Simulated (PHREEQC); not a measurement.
Predominance of As at 25 °C: total As 0.003 mol/kgw, S(6) 0.048, in an inert sodium salt; pH is set by adding NaOH or an inert acid, and the ionic strength runs from 0.16 to 0.35 mol/kgw over the map. No CO2 enters from the air. The second axis is pe, inside the stability field of water, with full redox equilibrium. Only these solids could form: Arsenolite, Orpiment, As_native, Realgar.  Each point names the form that holds most of the As.

The numbers come from PHREEQC with the ion-association model, wateq4f.dat.

Problem. Which form predominates at each of these points? (1) pH 1, pe 10 (Eh 0.59 V); (2) pH 5, pe 1 (Eh 0.06 V); (3) pH 3, pe 0 (Eh 0.00 V); (4) pH 5, pe 8 (Eh 0.47 V); (5) pH 13, pe 2 (Eh 0.12 V); (6) pH 1, pe 15 (Eh 0.89 V); (7) pH 2, pe 6 (Eh 0.35 V).

Solution. (1) H3AsO4 (aq); (2) H3AsO3 (aq); (3) Orpiment (solid); (4) H2AsO4-; (5) AsO4-3; (6) H3AsO4 (aq); (7) H3AsO3 (aq).

Phases and species missing from the database can't appear, and slow reactions may keep a real system off this map.
